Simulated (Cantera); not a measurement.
Cantera run, input and output.

```python
import numpy as np
import cantera as ct

gas = ct.Solution("gri30.yaml")
gas.TPX = 775, 120000, {'C2H6': 1, 'O2': 2.92, 'N2': 11}
inlet = ct.Reservoir(gas, clone=True)
gas.equilibrate("HP")  # start burning
reactor = ct.IdealGasConstPressureReactor(gas, energy="on", clone=False)
exhaust = ct.Reservoir(gas, clone=True)
tau = [0.11, 0.038, 0.013, 0.0043, 0.0015, 0.00049, 0.00017, 5.6e-05, 1.9e-05][0]
for a, b in ((inlet, reactor), (reactor, exhaust)):
    ct.MassFlowController(a, b, mdot=lambda t: reactor.mass / tau)
net = ct.ReactorNet([reactor])
show = ['C2H6', 'O2', 'H2O', 'CH3', 'HCN', 'NO2', 'CH2']

rows = []
print(f"{'tau/s':>10s}{'T/K':>9s}" + "".join(f"{s:>11s}" for s in show))
for tau in [0.11, 0.038, 0.013, 0.0043, 0.0015, 0.00049, 0.00017, 5.6e-05, 1.9e-05]:
    net.initial_time = 0.0
    net.advance(30 * tau)
    before = gas.X
    net.advance(40 * tau)
    drift = np.max(np.abs(gas.X - before) / (gas.X + 1e-9))
    rows.append([gas.T, *gas[show].X, drift])
    print(f"{tau:10.3e}{gas.T:9.1f}" + "".join(f"{x:11.3e}" for x in gas[show].X))
```

It prints:

```
     tau/s      T/K       C2H6         O2        H2O        CH3        HCN        NO2        CH2
 1.100e-01   2470.6  7.493e-08  1.500e-03  1.605e-01  1.207e-06  5.376e-07  1.232e-07  1.206e-07
 3.800e-02   2461.7  2.140e-07  1.794e-03  1.597e-01  3.020e-06  1.206e-06  1.157e-07  3.123e-07
 1.300e-02   2442.0  6.092e-07  2.447e-03  1.581e-01  6.777e-06  2.208e-06  1.019e-07  7.350e-07
 4.300e-03   2405.3  1.760e-06  3.687e-03  1.553e-01  1.424e-05  3.305e-06  7.965e-08  1.588e-06
 1.500e-03   2355.3  4.769e-06  5.433e-03  1.515e-01  2.897e-05  4.315e-06  5.487e-08  3.135e-06
 4.900e-04   2293.7  1.384e-05  7.768e-03  1.471e-01  6.723e-05  5.989e-06  3.393e-08  6.640e-06
 1.700e-04   2235.8  3.987e-05  1.072e-02  1.437e-01  1.688e-04  9.876e-06  2.190e-08  1.499e-05
 5.600e-05   2162.5  1.444e-04  1.729e-02  1.408e-01  5.443e-04  2.175e-05  1.376e-08  4.232e-05
 1.900e-05    775.0  6.702e-02  1.957e-01 -6.031e-16  7.807e-15 -1.683e-19 -1.247e-19  1.364e-32
```

Cantera simulation using GRI-Mech 3.0 (53 species, 325 reactions); the numbers are that mechanism's predictions, not measurements.
